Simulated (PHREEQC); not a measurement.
Part of a PHREEQC output (ion-association model, phreeqc.dat) (species under 1e-09 mol/kgw left out):

```
Initial solution 1.

-----------------------------Solution composition------------------------------

	Elements           Molality       Moles

	Cl                7.400e-02   7.400e-02
	Mg                3.700e-02   3.700e-02
	Na                1.000e-02   1.000e-02
	S(6)              5.000e-03   5.000e-03
	Si                8.200e-07   8.200e-07

----------------------------Description of solution----------------------------

                                       pH  =   6.623      Charge balance
                                       pe  =   4.000
    Specific Conductance (µS/cm,  25°C)  = 7804
                        Density (g/cm³)  =   1.00059
                               Volume (L)  =   1.00364
                        Activity of water  =   0.998
                 Ionic strength (mol/kgw)  =   1.156e-01
                       Mass of water (kg)  =   1.000e+00
                 Total alkalinity (eq/kg)  =  -1.808e-17
                       Temperature (°C)  =  25.00
                  Electrical balance (eq)  =  -3.113e-14
 Percent error, 100*(Cat-|An|)/(Cat+|An|)  =  -0.00
                               Iterations  =   5
                                  Total H  = 1.110124e+02
                                  Total O  = 5.552622e+01

----------------------------Distribution of species----------------------------

                                               Log       Log       Log    mole V
   Species          Molality    Activity  Molality  Activity     Gamma  cm³/mol

   H+              2.907e-07   2.382e-07    -6.537    -6.623    -0.086      0.00
   OH-             5.650e-08   4.240e-08    -7.248    -7.373    -0.125     -3.69
   H2O             5.551e+01   9.979e-01     1.744    -0.001     0.000     18.07
Cl            7.400e-02
   Cl-             7.400e-02   5.595e-02    -1.131    -1.252    -0.121     18.36
Mg            3.700e-02
   Mg+2            3.441e-02   1.349e-02    -1.463    -1.870    -0.407    -21.09
   MgSO4           2.590e-03   2.660e-03    -2.587    -2.575     0.012      5.84
   MgOH+           2.587e-07   2.053e-07    -6.587    -6.688    -0.100     (0)
Na            1.000e-02
   Na+             9.958e-03   7.737e-03    -2.002    -2.111    -0.110     -1.06
   NaSO4-          4.182e-05   3.260e-05    -4.379    -4.487    -0.108     16.53
S(6)          5.000e-03
   MgSO4           2.590e-03   2.660e-03    -2.587    -2.575     0.012      5.84
   SO4-2           2.368e-03   8.409e-04    -2.626    -3.075    -0.450     15.68
   NaSO4-          4.182e-05   3.260e-05    -4.379    -4.487    -0.108     16.53
   HSO4-           2.519e-08   1.947e-08    -7.599    -7.711    -0.112     40.56
Si            8.200e-07
   H4SiO4          8.193e-07   8.414e-07    -6.087    -6.075     0.012     52.08

------------------------------Saturation indices-------------------------------

  Phase               SI** log IAP   log K(298 K,   1 atm)

  Chalcedony       -2.52     -6.07   -3.55  SiO2
  Chrysotile      -10.22     21.98   32.20  Mg3Si2O5(OH)4
  H2(g)           -21.30    -24.40   -3.10  H2
  H2O(g)           -1.50     -0.00    1.50  H2O
  Halite           -4.93     -3.36    1.57  NaCl
  O2(g)           -40.70    -43.59   -2.89  O2
  Quartz           -2.09     -6.07   -3.98  SiO2
  Sepiolite       -11.23      4.53   15.76  Mg2Si3O7.5OH:3H2O
  Sepiolite(d)    -14.13      4.53   18.66  Mg2Si3O7.5OH:3H2O
  SiO2(a)          -3.36     -6.07   -2.71  SiO2
  Talc            -11.57      9.83   21.40  Mg3Si4O10(OH)2

**For a gas, SI = log10(fugacity). Fugacity = pressure * phi / 1 atm.
  For ideal gases, phi = 1.
```

### Question
What share of the S does its main species hold, and what mean charge does dissolved S carry?

### Answer
MgSO4 holds 52 % of the S; over all its species the charge per S is -0.96.

No solid was allowed to form. Species that the database lacks are ignored. Rows of some solids may be left out of the saturation table. The pe isn't typed and stays at its default of 4, so the indices of metals, sulfur and redox gases mean little.
